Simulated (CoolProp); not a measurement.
A simple Rankine cycle with isopentane: condensing at 319.15 K, boiler at 1.4 MPa, turbine inlet 499 K, turbine efficiency 0.6, pump efficiency 0.6, no recuperator. Each further row changes one setting.

Computed with CoolProp (reference Helmholtz-energy equation of state, Lemmon 2006). It is a short technical equation, of lower accuracy than the large ones.

```
case                             thermal efficiency (%)  net work (kJ/kg)  heat in (kJ/kg)  turbine exit temperature (K)  volume ratio over the turbine
-------------------------------  ----------------------  ----------------  ---------------  ----------------------------  -----------------------------
as stated                                           8.5              59.4              698                         465.5                           7.96
condensing temperature 311.15 K                     9.3              66.9              717                         462.1                           10.2
boiler pressure 0.98 MPa                            7.2              50.9              706                         472.5                           5.43
turbine efficiency 0.5                              7.0              49.0              698                         469.8                           8.04
```
